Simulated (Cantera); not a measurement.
Source: NASA polynomial tables (part measured, part estimated), evaluated in Cantera. Values are per mole of reaction as written; species without (g) are pure solids or liquids, kept so even where they would boil at 1 bar.

2 H(g) + O₂(g) + Mg = Mg(OH)₂, with ΔH° = -1360.7 kJ and ΔS° = -404.0 J/K at 300 K.

**Question.** How far is the shortcut ΔG° ≈ ΔH°(300 K) − T·ΔS°(300 K) from the full temperature-dependent value at 598, 648, 698, 748, 798, 848, 898, 948, 998 K?

**Answer.** 
```json
[
 {"T (K)": "598", "shortcut (kJ)": "-1119.1", "full (kJ)": "-1118.1", "difference (kJ)": "-1.0", "difference in log10 K": "0.09", "condensed phases": "Mg(s), Mg(OH)₂(s)"},
 {"T (K)": "648", "shortcut (kJ)": "-1098.9", "full (kJ)": "-1097.7", "difference (kJ)": "-1.2", "difference in log10 K": "0.10", "condensed phases": "Mg(s), Mg(OH)₂(s)"},
 {"T (K)": "698", "shortcut (kJ)": "-1078.7", "full (kJ)": "-1077.4", "difference (kJ)": "-1.4", "difference in log10 K": "0.10", "condensed phases": "Mg(s), Mg(OH)₂(s)"},
 {"T (K)": "748", "shortcut (kJ)": "-1058.5", "full (kJ)": "-1057.0", "difference (kJ)": "-1.5", "difference in log10 K": "0.11", "condensed phases": "Mg(s), Mg(OH)₂(s)"},
 {"T (K)": "798", "shortcut (kJ)": "-1038.3", "full (kJ)": "-1036.7", "difference (kJ)": "-1.7", "difference in log10 K": "0.11", "condensed phases": "Mg(s), Mg(OH)₂(s)"},
 {"T (K)": "848", "shortcut (kJ)": "-1018.1", "full (kJ)": "-1016.3", "difference (kJ)": "-1.8", "difference in log10 K": "0.11", "condensed phases": "Mg(s), Mg(OH)₂(s)"},
 {"T (K)": "898", "shortcut (kJ)": "-997.9", "full (kJ)": "-996.0", "difference (kJ)": "-1.9", "difference in log10 K": "0.11", "condensed phases": "Mg(s), Mg(OH)₂(s)"},
 {"T (K)": "948", "shortcut (kJ)": "-977.7", "full (kJ)": "-975.5", "difference (kJ)": "-2.3", "difference in log10 K": "0.12", "condensed phases": "Mg(l), Mg(OH)₂(s)"},
 {"T (K)": "998", "shortcut (kJ)": "-957.5", "full (kJ)": "-954.7", "difference (kJ)": "-2.8", "difference in log10 K": "0.15", "condensed phases": "Mg(l), Mg(OH)₂(s)"}
]
```
The shortcut ignores heat capacities and the phase changes listed.
